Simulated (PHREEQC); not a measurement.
A solution holds 2.3 mol MgSO4, 0.135 mol SrCl2 and 0.07 mol NaCl per kg of water, at 20 °C. Closed to the air; pH follows from the charge balance.

All values are PHREEQC results (Pitzer model, pitzer.dat), not measurements.

```
Item                        Value
-------------------  ------------
ionic strength       9.68 mol/kgw
activity of water           0.923
density               1.254 g/cm³
osmotic coefficient         0.868
```

```
species  molality  activity   log γ
-------  --------  --------  ------
Mg+2         2.30      1.16  -0.299
SO4-2        2.30    0.0142  -2.210
Cl-         0.340     0.240  -0.151
Sr+2        0.135    0.0431  -0.496
Na+        0.0700    0.0780   0.047
MgOH+     1.89e-6   1.12e-6  -0.227
HSO4-     1.44e-6   1.11e-6  -0.113
H+        5.49e-7   9.47e-7   0.236
OH-       1.00e-7   6.67e-9  -1.176
```

Precipitation was switched off in this run. Saturation is exceeded, for instance for Celestite; the values hold only as long as no solid forms.
